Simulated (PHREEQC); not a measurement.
# Silver or lead bath (model solution)

A solution holds 0.0021 mol/kgw Pb(NO3)2, 0.00017 mol/kgw NaNO3 and 5.8e-05 mol/kgw Na2SO4, at 94 °C. Closed to the air; pH follows from the charge balance.

Computed with PHREEQC (ion-association model, phreeqc.dat).

Give the saturation index SI = log(IAP/K) of Pb(OH)2 (Pb(OH)2), Anglesite (PbSO4), before anything precipitates. Which could form?

Pb(OH)2 +1.45; Anglesite +0.04. Supersaturated: Pb(OH)2, Anglesite. (pH 5.27.)

At this temperature some constants are extrapolated from 25 °C, and those without enthalpy data are left unchanged.

A positive SI says that a solid can form, not how fast.
